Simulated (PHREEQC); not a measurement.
Part of a PHREEQC output (ion-association model, phreeqc.dat) (species under 1e-09 mol/kgw left out):

```
Initial solution 1.

-----------------------------Solution composition------------------------------

	Elements           Molality       Moles

	Al                1.200e-04   1.200e-04
	Ba                4.000e-02   4.000e-02
	Cl                8.036e-02   8.036e-02
	Cu(2)             1.700e-01   1.700e-01
	N(5)              3.400e-01   3.400e-01

----------------------------Description of solution----------------------------

                                       pH  =   4.272      Charge balance
                                       pe  =   4.000
    Specific Conductance (µS/cm,  15°C)  = 24979
                        Density (g/cm³)  =   1.03244
                               Volume (L)  =   1.00755
                        Activity of water  =   0.989
                 Ionic strength (mol/kgw)  =   6.208e-01
                       Mass of water (kg)  =   1.000e+00
                 Total alkalinity (eq/kg)  =   1.243e-17
                       Temperature (°C)  =  15.00
                  Electrical balance (eq)  =  -2.661e-17
 Percent error, 100*(Cat-|An|)/(Cat+|An|)  =  -0.00
                               Iterations  =  12
                                  Total H  = 1.110126e+02
                                  Total O  = 5.652629e+01

----------------------------Distribution of species----------------------------

                                               Log       Log       Log    mole V
   Species          Molality    Activity  Molality  Activity     Gamma  cm³/mol

   H+              7.041e-05   5.352e-05    -4.152    -4.272    -0.119      0.00
   H2O             5.551e+01   9.894e-01     1.744    -0.005     0.000     18.03
Al            1.200e-04
   Al+3            1.157e-04   9.797e-06    -3.937    -5.009    -1.072    -39.77
   AlOH+2          4.244e-06   9.256e-07    -5.372    -6.034    -0.661    -26.36
   Al(OH)2+        7.765e-08   5.306e-08    -7.110    -7.275    -0.165     (0)
Ba            4.000e-02
   Ba+2            4.000e-02   8.284e-03    -1.398    -2.082    -0.684    -11.78
Cl            8.036e-02
   Cl-             7.540e-02   4.826e-02    -1.123    -1.316    -0.194     18.33
   CuCl+           4.838e-03   3.090e-03    -2.315    -2.510    -0.195      4.67
   CuCl2           6.208e-05   7.162e-05    -4.207    -4.145     0.062     17.53
   CuCl3-          1.599e-08   1.021e-08    -7.796    -7.991    -0.195     (0)
Cu(2)         1.700e-01
   Cu+2            1.650e-01   3.948e-02    -0.782    -1.404    -0.621    -25.40
   CuCl+           4.838e-03   3.090e-03    -2.315    -2.510    -0.195      4.67
   CuCl2           6.208e-05   7.162e-05    -4.207    -4.145     0.062     17.53
   Cu2(OH)2+2      2.704e-05   8.346e-06    -4.568    -5.079    -0.511     (0)
   CuOH+           1.143e-05   7.299e-06    -4.942    -5.137    -0.195     (0)
   Cu(OH)2         2.444e-07   2.819e-07    -6.612    -6.550     0.062     (0)
   CuCl3-          1.599e-08   1.021e-08    -7.796    -7.991    -0.195     (0)
N(5)          3.400e-01
   NO3-            3.400e-01   2.035e-01    -0.469    -0.692    -0.223     29.15

------------------------------Saturation indices-------------------------------

  Phase               SI** log IAP   log K(288 K,   1 atm)

  Al(OH)3(a)       -3.68      7.79   11.47  Al(OH)3
  Gibbsite         -0.90      7.79    8.69  Al(OH)3
  H2(g)           -16.58    -19.65   -3.07  H2
  H2O(g)           -1.77     -0.00    1.77  H2O
  O2(g)           -53.62    -56.43   -2.81  O2

**For a gas, SI = log10(fugacity). Fugacity = pressure * phi / 1 atm.
  For ideal gases, phi = 1.
```

### Question
What share of the Cu does its main species hold, and what mean charge does dissolved Cu carry?

### Answer
Cu+2 holds 97 % of the Cu; over all its species the charge per Cu is 1.97.

This is a speciation only: nothing precipitates in the calculation. Rows of some solids may be left out of the saturation table. The pe isn't typed and stays at its default of 4, so the indices of metals, sulfur and redox gases mean little. Solids whose constants lack an enthalpy keep their 25 °C log K in the table.
